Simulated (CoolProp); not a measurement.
The fluid at 439.59 K and 2.53 MPa flows at 9.3 m/s in a round tube of 12.7 mm bore and 45 µm roughness, fully developed (64/Re and Nu = 3.66 if laminar; Colebrook and Gnielinski if turbulent). The same conditions are run with several fluids, on thermodynamics alone (safety and materials aside).

Model: reference Helmholtz-energy equation of state of each fluid (CF4 (R14): Platzer 1990; R404A: Lemmon 2003; R134a: Tillner-Roth 1994; sulfur hexafluoride: Guder 2009; CHF3 (R23): Penoncello 2003), in CoolProp. The equations of Platzer and Polt are older, rougher fits. Blends and air are pseudo-pure fits.

### Question
Rank CF4 (R14), R404A, R134a, sulfur hexafluoride, CHF3 (R23) by Reynolds number, highest first.

### Answer
sulfur hexafluoride (569000), R134a (524000), R404A (476000), CF4 (R14) (297000), CHF3 (R23) (279000)

| fluid | Darcy friction factor | pressure drop (Pa/m) | heat-transfer coefficient (W/(m² K)) | mass flow (kg/h) |
|---|---|---|---|---|
| CF4 (R14) | 0.0278 | 5830 | 1990 | 261 |
| R404A | 0.0277 | 7110 | 3120 | 320 |
| R134a | 0.0277 | 7640 | 3360 | 344 |
| sulfur hexafluoride | 0.0277 | 10200 | 3470 | 462 |
| CHF3 (R23) | 0.0279 | 4810 | 1700 | 215 |

Transport values come from each fluid's own correlations; those of CF4 (R14), R134a are estimates that may be off by 10 % or more.
